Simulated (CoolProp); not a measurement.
The fluid at 462.67 K and 1.73 MPa expands adiabatically to 0.238 MPa with isentropic efficiency 0.7. The same conditions are run with several fluids, on thermodynamics alone (safety and materials aside).

Values from CoolProp's reference Helmholtz-energy equation of state of each fluid (methanol: de Reuck 1993; R1123: Akasaka 2020; R22: Kamei 1995; hydrogen chloride: Thol 2018; nitrous oxide: Lemmon 2006).

```
fluid              work (kJ/kg)  final temperature (K)  final density (kg/m³)
-----------------  ------------  ---------------------  ---------------------
methanol                    [?]                  364.7                   2.70
R1123                      57.5                    [?]                   5.91
R22                         [?]                  386.2                   6.50
hydrogen chloride           109                  318.4                   3.32
nitrous oxide              98.8                  355.7                    [?]
```

Task: What belongs in the gaps?

Result: 
- methanol, work (kJ/kg): 129
- R1123, final temperature (K): 400.9
- R22, work (kJ/kg): 52.5
- nitrous oxide, final density (kg/m³): 3.57
